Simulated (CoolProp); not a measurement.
A simple Rankine cycle with CF3OCH3 (HFE-143m): condensing at 299.15 K, boiler at 1.56 MPa, turbine inlet 339.1 K, turbine efficiency 0.8, pump efficiency 0.8, no recuperator. Each further row changes one setting.

Computed with CoolProp (reference Helmholtz-energy equation of state, Akasaka 2012).

```
case                             thermal efficiency (%)  net work (kJ/kg)  heat in (kJ/kg)  turbine exit temperature (K)  volume ratio over the turbine
-------------------------------  ----------------------  ----------------  ---------------  ----------------------------  -----------------------------
as stated                                           7.6        (withheld)              198                         304.5                           2.86
turbine inlet 359.1 K                               7.7        (withheld)              225                         327.1                     (withheld)
condensing temperature 291.15 K                     9.0        (withheld)              210                         297.5                           3.65
boiler pressure 1.09 MPa                     (withheld)              10.7              210                         319.6                           1.88
turbine efficiency 0.7                              6.6        (withheld)              198                    (withheld)                     (withheld)
```

Fill in the missing entries.


- as stated, net work (kJ/kg): 15.0
- turbine inlet 359.1 K, net work (kJ/kg): 17.3
- turbine inlet 359.1 K, volume ratio over the turbine: 2.75
- condensing temperature 291.15 K, net work (kJ/kg): 18.9
- boiler pressure 1.09 MPa, thermal efficiency (%): 5.1
- turbine efficiency 0.7, net work (kJ/kg): 13.0
- turbine efficiency 0.7, turbine exit temperature (K): 306.3
- turbine efficiency 0.7, volume ratio over the turbine: 2.89
